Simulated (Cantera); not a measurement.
# Titanium nitride, carbide and oxide coatings: Ti(OiPr)4 + NH3

Input: 1 mol Ti(OiPr)4, 0.78 mol NH3, at 0.00920 bar.

Method: chemical equilibrium by Gibbs-energy minimisation in Cantera with the NASA 1993 tables (ideal gas, pure condensed phases). Candidate condensed phases: C, C6H6, C7H8, C8H18, H2O, Ti, TiC, TiN, TiO, TiO2, Ti2O3, Ti3O5, Ti4O7; 139 gas species. The feed counts by its element totals alone. Mutual solubility and eutectic melting of coexisting phases are not modelled. TiN, TiC: taken at fixed stoichiometry. Condensed phases not in the tables: Magnéli phases beyond Ti4O7, solid solutions among these carbides, nitrides and lower oxides. Equilibrium is a limit: real reactors are often held back by kinetics, nucleation or transport.

| T (K) | log p H2 | log p CO | log p N2 | log p H | log p CH4 | log p HCN | log p H2O | n C(graphite) | n TiO2(rutile) | n Ti4O7(s) | n TiN(s) | n Ti3O5(s) | n TiC(s) |
|---|---|---|---|---|---|---|---|---|---|---|---|---|---|
| 1025 | -2.10 | -2.98 | -3.69 | -9.41 | -5.33 | -8.01 | -5.66 | 10.00 | 1.00 | 0 | 0 | 0 | 0 |
| 1100 | -2.11 | -2.93 | -3.70 | -8.64 | -5.66 | -7.55 | -6.09 | 9.75 | 0 | 0.250 | 0 | 0 | 0 |
| 1175 | -2.12 | -2.82 | -4.06 | -7.97 | -5.96 | -7.34 | -6.40 | 8.95 | 0 | 0 | 0.432 | 0.189 | 0 |
| 1250 | -2.14 | -2.72 | -4.17 | -7.39 | -6.24 | -7.05 | -6.68 | 7.49 | 0 | 0 | 0.495 | 0 | 0.505 |
| 1325 | -2.15 | -2.73 | -3.74 | -6.86 | -6.47 | -6.53 | -7.02 | 7.00 | 0 | 0 | 0 | 0 | 1.00 |
| 1400 | -2.15 | -2.73 | -3.74 | -6.39 | -6.66 | -6.25 | -7.30 | 7.00 | 0 | 0 | 0 | 0 | 1.00 |
| 1475 | -2.15 | -2.73 | -3.74 | -5.96 | -6.83 | -6.00 | -7.56 | 7.00 | 0 | 0 | 0 | 0 | 1.00 |
| 1550 | -2.15 | -2.73 | -3.74 | -5.58 | -6.99 | -5.77 | -7.79 | 7.00 | 0 | 0 | 0 | 0 | 1.00 |
| 1625 | -2.15 | -2.73 | -3.74 | -5.22 | -7.13 | -5.57 | -8.00 | 6.99 | 0 | 0 | 0 | 0 | 1.00 |
| 1700 | -2.15 | -2.73 | -3.74 | -4.91 | -7.26 | -5.38 | -8.19 | 6.99 | 0 | 0 | 0 | 0 | 1.00 |
log p: log10 of the partial pressure in bar; n: condensed amount in mol.

At 1025 K the condensed part is C(graphite) + TiO2(rutile). At 1100 K the condensed part is C(graphite) + Ti4O7(s). At 1175 K the condensed part is C(graphite) + TiN(s) + Ti3O5(s). At 1250 K the condensed part is C(graphite) + TiC(s) + TiN(s). From 1325 K to 1700 K the condensed part is C(graphite) + TiC(s).
